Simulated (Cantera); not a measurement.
A closed system holds: 1 mol SiC, 0.031 mol CO2, 6.1 mol N2, equilibrated at 1 atm.

Cantera equilibrium calculation (NASA polynomials, part measured and part estimated; ideal gas, pure solids and liquids). Candidate condensed phases: C, Si, SiC, SiO2, Si2N2O, Si3N4; 34 gas species. Mutual solubility and eutectic melting of coexisting phases are not modelled. The numbers say what is thermodynamically allowed, not how fast it happens. All values below are at 1573 K.

Base state: N2 1.000, CO 0.000297 (mole fractions); condensed: C(graphite) + Si2N2O(s) + Si3N4(s).

What changes in the equilibrium state with this change: CO2 from 0.031 to 4.3 mol?


```json
[
 {"species": "N2", "before": "1.000", "after": "0.535"},
 {"species": "CO", "before": "0.000297", "after": "0.351"},
 {"species": "CO2", "before": "<1e-9", "after": "0.114"},
 {"species": "C(graphite), mol", "before": "1.03", "after": "0"},
 {"species": "Si2N2O(s), mol", "before": "0.0604", "after": "0"},
 {"species": "Si3N4(s), mol", "before": "0.293", "after": "0"},
 {"species": "SiO2(β-quartz), mol", "before": "0", "after": "1.00"}
]
```
The tables hold silica as quartz up to 1696 K and as liquid above; real silica turns to tridymite and cristobalite and melts near 1996 K.
